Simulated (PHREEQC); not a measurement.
PHREEQC input (ion-association model, phreeqc.dat):

```
SOLUTION 1
  temp 84
  units mmol/kgw
  pH 7 charge
  N(5) 6.4
  Br 13
  K 13
END
```

Output (species under 1e-12 mol/kgw left out):

```
Initial solution 1.

-----------------------------Solution composition------------------------------

	Elements           Molality       Moles

	Br                1.300e-02   1.300e-02
	K                 1.300e-02   1.300e-02
	N(5)              6.400e-03   6.400e-03

----------------------------Description of solution----------------------------

                                       pH  =   2.250      Charge balance
                                       pe  =   4.000
    Specific Conductance (µS/cm,  84°C)  = 11002
                        Density (g/cm³)  =   0.97052
                               Volume (L)  =   1.03238
                        Activity of water  =   0.999
                 Ionic strength (mol/kgw)  =   1.940e-02
                       Mass of water (kg)  =   1.000e+00
                 Total alkalinity (eq/kg)  =  -6.400e-03
                       Temperature (°C)  =  84.00
                  Electrical balance (eq)  =   5.430e-14
 Percent error, 100*(Cat-|An|)/(Cat+|An|)  =   0.00
                               Iterations  =  10
                                  Total H  = 1.110188e+02
                                  Total O  = 5.552542e+01

----------------------------Distribution of species----------------------------

                                               Log       Log       Log    mole V
   Species          Molality    Activity  Molality  Activity     Gamma  cm³/mol

   H+              6.400e-03   5.621e-03    -2.194    -2.250    -0.056      0.00
   OH-             6.395e-11   5.456e-11   -10.194   -10.263    -0.069     -4.66
   H2O             5.551e+01   9.993e-01     1.744    -0.000     0.000     18.59
Br            1.300e-02
   Br-             1.300e-02   1.106e-02    -1.886    -1.956    -0.070     24.73
K             1.300e-02
   K+              1.300e-02   1.110e-02    -1.886    -1.955    -0.069     10.10
N(5)          6.400e-03
   NO3-            6.400e-03   5.443e-03    -2.194    -2.264    -0.070     32.34

------------------------------Saturation indices-------------------------------

  Phase               SI** log IAP   log K(357 K,   1 atm)

  H2(g)           -12.74    -15.86   -3.12  H2
  H2O(g)           -0.26     -0.00    0.26  H2O
  O2(g)           -41.65    -44.76   -3.11  O2

**For a gas, SI = log10(fugacity). Fugacity = pressure * phi / 1 atm.
  For ideal gases, phi = 1.
```

This is a speciation only: nothing precipitates in the calculation. Away from 25 °C the constants follow the database's enthalpies or fits; those with neither stay at their 25 °C values. Rows of some solids may be left out of the saturation table. The pe isn't typed and stays at its default of 4, so the indices of metals, sulfur and redox gases mean little. Solids whose constants lack an enthalpy keep their 25 °C log K in the table.
